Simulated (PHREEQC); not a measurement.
PHREEQC input (ion-association model, wateq4f.dat):

```
SOLUTION_MASTER_SPECIES
  Tma  Tma+  0  Tma  74.145  # tetramethylammonium, taken as a free cation
  Amm  AmmH+  0  AmmH  17.031  # ammonia with no redox link, constants of NH4+
SOLUTION_SPECIES
  Tma+ = Tma+
    -log_k 0
    -gamma 4.0 0
  PO4-3 + 3H+ = H3PO4  # constants of phreeqc.dat
    -log_k 21.721
    -delta_h -10.1 kJ
  AmmH+ = AmmH+
    -log_k 0
  AmmH+ = Amm + H+
    -log_k -9.252
    -delta_h 12.48 kcal
    -analytic 0.6322 -0.001225 -2835.76
    -gamma 2.5 0.0
  AmmH+ + SO4-2 = AmmHSO4-
    -log_k 1.11
    -gamma 5.0 0.0
PHASES
  Amm(g)
    Amm = Amm
    -log_k 1.770
    -delta_h -8.170 kcal
EXCHANGE_SPECIES
  AmmH+ + X- = AmmHX
    -log_k 0.6
SOLUTION 1
  temp 25
  units mol/kgw
  pH 7 charge
  Amm 0.045
  C(4) 0.00047
  P 0.17
  K 0.51
SOLUTION 2
  temp 25
  units mol/kgw
  pH 7 charge
  Tma 0.207
  C(4) 0.00013
  Cl 0.19
END
SELECTED_OUTPUT 1
  -reset false
  -pH true
  -pe true
  -ionic_strength true
  -water true
  -totals Amm C Cl K P Tma C(-4) C(4)
  -molalities H+ CO3-2 Cl- K+ PO4-3 HPO4-2 H2PO4- KHPO4- CO2 HCO3-
    O2 OH- AmmH+ Amm Tma+ H3PO4
PRINT
  -reset false
MIX 1
  1 1
  2 0
EQUILIBRIUM_PHASES 1
  O2(g) -0.68 10
END
# ... the last block is repeated for the other 10 points of share of solution B
```

Selected output (columns that matter, 11 of 11 rows; share of solution B added in front):

```
share of solution B	pH	mu	Amm	C	Cl	K	P	Tma	m_H+	m_CO3-2	m_Cl-	m_K+	m_PO4-3	m_HPO4-2
0	12.181	0.96006	0.045	0.00047	0	0.51	0.17	0	8.8459e-13	0.00046814	0	0.50642	0.14334	0.023082
0.1	12.18	0.88389	0.0405	0.000436	0.019	0.459	0.153	0.0207	8.8432e-13	0.00043424	0.019	0.45592	0.12843	0.021481
0.2	12.179	0.80777	0.036001	0.00040201	0.038001	0.40801	0.136	0.041401	8.8457e-13	0.00040034	0.038001	0.40539	0.11357	0.019817
0.3	12.176	0.73171	0.031501	0.00036801	0.057002	0.35701	0.119	0.062102	8.8561e-13	0.00036644	0.057002	0.35484	0.098758	0.018078
0.4	12.173	0.65575	0.027001	0.00033401	0.076003	0.30601	0.102	0.082803	8.8783e-13	0.00033254	0.076003	0.30427	0.084018	0.016246
0.5	12.169	0.57992	0.022501	0.00030001	0.095004	0.25501	0.085004	0.1035	8.9188e-13	0.00029863	0.095004	0.25367	0.069371	0.014296
0.6	12.163	0.50428	0.018001	0.00026601	0.11401	0.20401	0.068003	0.12421	8.9883e-13	0.00026473	0.11401	0.20305	0.054849	0.012192
0.7	12.154	0.42894	0.013501	0.00023201	0.13301	0.15301	0.051002	0.14491	9.1069e-13	0.00023082	0.13301	0.15238	0.040506	0.0098741
0.8	12.141	0.35403	0.0090004	0.00019801	0.15201	0.102	0.034001	0.16561	9.3148e-13	0.00019691	0.15201	0.10168	0.026431	0.0072427
0.9	12.118	0.27986	0.0045001	0.000164	0.171	0.051001	0.017	0.18631	9.7083e-13	0.00016299	0.171	0.0509	0.012795	0.0041031
1	12.074	0.20713	0	0.00013	0.19	0	0	0.207	1.0592e-12	0.00012904	0.19	0	0	0
```

The ionic strength reaches 0.96 mol/kgw; past about 0.7 this activity model is rough. (CH3)4N+ isn't in the database: it is added as a free cation with an ion size of 4 Å. H3PO4, which wateq4f.dat lacks, is added to it with the constant of phreeqc.dat.
